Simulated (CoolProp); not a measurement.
Model: reference Helmholtz-energy equation of state, Akasaka 2012, in CoolProp.

Task: For CF3OCH3 (HFE-143m), give the phase and the density (kg/m³), Joule-Thomson coefficient (K/MPa), expansivity (1/kK) at 411.4 K and 5.73 MPa.

Result: 
- 411.4 K and 5.73 MPa: supercritical; density 393, Joule-Thomson coefficient 8.39, expansivity 24.2
